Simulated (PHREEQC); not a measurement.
Part of a PHREEQC output (ion-association model, wateq4f.dat) (species under 1e-09 mol/kgw left out):

```
Initial solution 1.

-----------------------------Solution composition------------------------------

	Elements           Molality       Moles

	B                 1.100e-02   1.100e-02
	C(4)              2.700e-01   2.700e-01
	K                 5.427e-01   5.427e-01

----------------------------Description of solution----------------------------

                                       pH  =  11.181      Charge balance
                                       pe  =   4.000
                        Activity of water  =   0.986
                 Ionic strength (mol/kgw)  =   8.019e-01
                       Mass of water (kg)  =   1.000e+00
                 Total alkalinity (eq/kg)  =   5.427e-01
                       Total CO2 (mol/kg)  =   2.700e-01
                       Temperature (°C)  =  25.00
                  Electrical balance (eq)  =  -7.401e-13
 Percent error, 100*(Cat-|An|)/(Cat+|An|)  =  -0.00
                               Iterations  =   9
                                  Total H  = 1.110478e+02
                                  Total O  = 5.635173e+01

----------------------------Distribution of species----------------------------

                                               Log       Log       Log    mole V
   Species          Molality    Activity  Molality  Activity     Gamma  cm³/mol

   OH-             2.516e-03   1.499e-03    -2.599    -2.824    -0.225     (0)
   H2O             5.551e+01   9.860e-01     1.744    -0.006     0.000     18.07
B             1.100e-02
   H2BO3-          1.094e-02   5.970e-03    -1.961    -2.224    -0.263     (0)
   H3BO3           5.680e-05   6.832e-05    -4.246    -4.165     0.080     (0)
C(4)          2.700e-01
   CO3-2           2.592e-01   5.104e-02    -0.586    -1.292    -0.706     (0)
   HCO3-           1.076e-02   7.167e-03    -1.968    -2.145    -0.176     (0)
   CO2             8.948e-08   1.076e-07    -7.048    -6.968     0.080     (0)
K             5.427e-01
   K+              5.427e-01   3.323e-01    -0.265    -0.478    -0.213     (0)

------------------------------Saturation indices-------------------------------

  Phase               SI** log IAP   log K(298 K,   1 atm)

  CO2(g)           -5.50     -6.97   -1.47  CO2
  H2(g)           -30.36    -33.51   -3.15  H2
  H2O(g)           -1.52     -0.01    1.51  H2O
  O2(g)           -22.47    -25.37   -2.89  O2

**For a gas, SI = log10(fugacity). Fugacity = pressure * phi / 1 atm.
  For ideal gases, phi = 1.
```

Problem. What share of the C does its main species hold, and what mean charge does dissolved C carry?

Solution. CO3-2 holds 96 % of the C; over all its species the charge per C is -1.96.

No solid was allowed to form. The ionic strength is past about 0.7 mol/kgw, beyond the range of this activity model, so the values are rough. Rows of some solids may be left out of the saturation table. The pe isn't typed and stays at its default of 4, so the indices of metals, sulfur and redox gases mean little.
